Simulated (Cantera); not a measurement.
Standard-state values (1 bar) from the NASA 1993 polynomials, evaluated with Cantera. Values are per mole of reaction as written; species without (g) are pure solids or liquids, kept so even where they would boil at 1 bar.

**Question.** Between 2575 and 2975 K, where is each reaction favourable under standard conditions?
- 2 N2O(g) + 2 B = 4 N(g) + B2O2(g)
- B2O3(g) = O3(g) + 2 B

**Answer.** 
- 2 N2O(g) + 2 B = 4 N(g) + B2O2(g): ΔG° is 198 kJ at 2575 K and 48 kJ at 2975 K; it stays positive (K < 1). ΔH° is 1156 kJ and ΔS° 372 J/K at 2975 K.
- B2O3(g) = O3(g) + 2 B: ΔG° is 1032 kJ at 2575 K and 1018 kJ at 2975 K; it stays positive (K < 1). ΔH° is 1132 kJ and ΔS° 38 J/K at 2975 K.
